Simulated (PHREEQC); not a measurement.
PHREEQC input (ion-association model, wateq4f.dat):

```
SOLUTION_MASTER_SPECIES
  Tma  Tma+  0  Tma  74.145  # tetramethylammonium, taken as a free cation
SOLUTION_SPECIES
  Tma+ = Tma+
    -log_k 0
    -gamma 4.0 0
SOLUTION 1
  temp 50
  units mol/kgw
  pH 7 charge
  Tma 0.007
  Si 1.2e-05
END
```

Output (species under 1e-10 mol/kgw left out):

```
Initial solution 1.

-----------------------------Solution composition------------------------------

	Elements           Molality       Moles

	Si                1.200e-05   1.200e-05
	Tma               7.000e-03   7.000e-03

----------------------------Description of solution----------------------------

                                       pH  =  11.079      Charge balance
                                       pe  =   4.000
                        Activity of water  =   1.000
                 Ionic strength (mol/kgw)  =   7.000e-03
                       Mass of water (kg)  =   1.000e+00
                 Total alkalinity (eq/kg)  =   7.000e-03
                       Temperature (°C)  =  50.00
                  Electrical balance (eq)  =  -1.475e-17
 Percent error, 100*(Cat-|An|)/(Cat+|An|)  =  -0.00
                               Iterations  =  10
                                  Total H  = 1.110195e+02
                                  Total O  = 5.551325e+01

----------------------------Distribution of species----------------------------

                                               Log       Log       Log    mole V
   Species          Molality    Activity  Molality  Activity     Gamma  cm³/mol

   OH-             6.988e-03   6.362e-03    -2.156    -2.196    -0.041     (0)
   H2O             5.551e+01   9.998e-01     1.744    -0.000     0.000     18.23
Si            1.200e-05
   H3SiO4-         1.124e-05   1.024e-05    -4.949    -4.990    -0.040     (0)
   H2SiO4-2        4.867e-07   3.402e-07    -6.313    -6.468    -0.156     (0)
   H4SiO4          2.748e-07   2.753e-07    -6.561    -6.560     0.001     (0)
Tma           7.000e-03
   Tma+            7.000e-03   6.380e-03    -2.155    -2.195    -0.040     (0)

------------------------------Saturation indices-------------------------------

  Phase               SI** log IAP   log K(323 K,   1 atm)

  Chalcedony       -3.28     -6.56   -3.28  SiO2
  Cristobalite     -3.28     -6.56   -3.28  SiO2
  H2(g)           -30.16    -33.41   -3.25  H2
  H2O(g)           -0.91     -0.00    0.91  H2O
  O2(g)           -15.09    -18.12   -3.03  O2
  Quartz           -2.92     -6.56   -3.64  SiO2
  Silicagel        -3.79     -6.56   -2.77  SiO2
  SiO2(a)          -4.04     -6.56   -2.52  SiO2

**For a gas, SI = log10(fugacity). Fugacity = pressure * phi / 1 atm.
  For ideal gases, phi = 1.
```

This is a speciation only: nothing precipitates in the calculation. (CH3)4N+ isn't in the database: it is added as a free cation with an ion size of 4 Å. Constants without temperature data keep their 25 °C values here. Rows of some solids may be left out of the saturation table. The pe isn't typed and stays at its default of 4, so the indices of metals, sulfur and redox gases mean little. Solids whose constants lack an enthalpy keep their 25 °C log K in the table.
